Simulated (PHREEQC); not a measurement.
0.12 g of hydrous ferric oxide (600 m²/g; 0.2 weak and 0.005 strong sites per Fe, Dzombak-Morel constants, diffuse double layer) in 1 kg of water with 0.1 mol/kgw of an inert sodium salt and 3.7e-07 mol CuCl2, at 25 °C; the pH is set by adding NaOH or the inert anion's acid. O2 is buffered at 0.21 atm. The system is closed to CO2. Precipitation was switched off in this run.

The series has 13 steps of pH, from 3 to 9.

Equilibrium calculation in PHREEQC: ion-association model, wateq4f.dat.

Near which pH is half of the Cu sorbed, and on which side is more sorbed?

Near pH 5.1, with more sorbed at higher pH.

Species that the database lacks are ignored. The database's constant for dissolved Cu(OH)2 is higher than later reviews accept. The oxide is taken as insoluble; below pH 4 it would dissolve.
